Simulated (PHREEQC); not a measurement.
# Acid mine or pickling water: speciation

Model water analysis in mg/L, 25 °C, pH 3.64, pe 8.7:

```
constituent   mg/L
-----------  -----
Na             227
K              224
Ca            84.5
Mg            42.9
Cl            84.8
S(6) as SO4    806
Fe(3)         3.09
F             2.26
Zn           0.351
Ba            2.75
```

Valence states are taken as typed.

Model: ion-association model, wateq4f.dat, run in PHREEQC.

```
Property                       Value
--------------------  --------------
ionic strength        0.0284 mol/kgw
total alkalinity       -0.463 meq/kg
charge-balance error          12.3 %
```

```tsv
species	molality	activity	log γ
Na+	0.00971	0.00830	-0.068
SO4-2	0.00681	0.00365	-0.270
K+	0.00560	0.00475	-0.072
Cl-	0.00239	0.00203	-0.072
Ca+2	0.00151	0.000823	-0.264
Mg+2	0.00120	0.000663	-0.258
CaSO4	0.000596	0.000600	0.003
MgSO4	0.000564	0.000568	0.003
H+	0.000261	0.000229	-0.057
```

Precipitation was switched off in this run. The solution is supersaturated, for example in Barite, Jarosite-K, so a real one may precipitate; this is no full list. Species that the database lacks are ignored. Fluoro complexes past AlF4- and FeF3 are missing from the database.
